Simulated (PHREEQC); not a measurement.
Part of a PHREEQC output (ion-association model, phreeqc.dat) (species under 1e-09 mol/kgw left out):

```
Initial solution 1.

-----------------------------Solution composition------------------------------

	Elements           Molality       Moles

	Cu(2)             4.200e-03   4.200e-03
	S(6)              6.720e-02   6.720e-02

----------------------------Description of solution----------------------------

                                       pH  =   1.198      Charge balance
                                       pe  =   4.000
    Specific Conductance (µS/cm,  25°C)  = 26513
                        Density (g/cm³)  =   1.00168
                               Volume (L)  =   1.00516
                        Activity of water  =   0.998
                 Ionic strength (mol/kgw)  =   1.021e-01
                       Mass of water (kg)  =   1.000e+00
                 Total alkalinity (eq/kg)  =  -1.260e-01
                       Temperature (°C)  =  25.00
                  Electrical balance (eq)  =  -6.571e-12
 Percent error, 100*(Cat-|An|)/(Cat+|An|)  =  -0.00
                               Iterations  =   8
                                  Total H  = 1.111384e+02
                                  Total O  = 5.577502e+01

----------------------------Distribution of species----------------------------

                                               Log       Log       Log    mole V
   Species          Molality    Activity  Molality  Activity     Gamma  cm³/mol

   H+              7.695e-02   6.344e-02    -1.114    -1.198    -0.084      0.00
   H2O             5.551e+01   9.975e-01     1.744    -0.001     0.000     18.07
Cu(2)         4.200e-03
   Cu+2            2.814e-03   1.120e-03    -2.551    -2.951    -0.400    -25.95
   CuSO4           1.386e-03   1.419e-03    -2.858    -2.848     0.010     13.09
S(6)          6.720e-02
   HSO4-           4.905e-02   3.826e-02    -1.309    -1.417    -0.108     40.54
   SO4-2           1.676e-02   6.203e-03    -1.776    -2.207    -0.432     15.60
   CuSO4           1.386e-03   1.419e-03    -2.858    -2.848     0.010     13.09

------------------------------Saturation indices-------------------------------

  Phase               SI** log IAP   log K(298 K,   1 atm)

  H2(g)           -10.44    -13.55   -3.10  H2
  H2O(g)           -1.50     -0.00    1.50  H2O
  O2(g)           -62.40    -65.29   -2.89  O2

**For a gas, SI = log10(fugacity). Fugacity = pressure * phi / 1 atm.
  For ideal gases, phi = 1.
```

What share of the S does its main species hold, and what mean charge does dissolved S carry?

HSO4- holds 73 % of the S; over all its species the charge per S is -1.23.

This is a speciation only: nothing precipitates in the calculation. Rows of some solids may be left out of the saturation table. The pe isn't typed and stays at its default of 4, so the indices of metals, sulfur and redox gases mean little.
